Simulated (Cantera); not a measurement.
Input: 1 mol CH3F, 0.27 mol Si, 0.26 mol H2.

Equilibrium computed with Cantera from the NASA thermochemical tables; the gas is ideal and each condensed phase is pure. Candidate condensed phases: C, C6H6, C7H8, C8H18, Si, SiC; 113 gas species. The tables' values for SiF2, SiF3 are old estimates. Rates play no part.

Stable condensed phases, one row left out:

```
T in K \ P in Pa
              1    6.8     46    320   2200  15000 100000
   2123       A      A      A      A      A      A      A
   2023       A      A      A      A      A      A      B
   1923       A      A      A      A      A      B      B
   1723       A      A      B      B      B      B      B
   1623       A      B      B      B      B      B      B
   1523       B      B      B      B      B      B      B
   1423       B      B      B      B      B      B      B
   1323       B      B      B      B      B      B      B
   1223       B      B      B      B      B      B      B
```

A: C; B: C + SiC.

Problem. Give the row for 1823 K.

Solution. 1: C; 6.8: C; 46: C; 320: C; 2200: C + SiC; 15000: C + SiC; 100000: C + SiC.
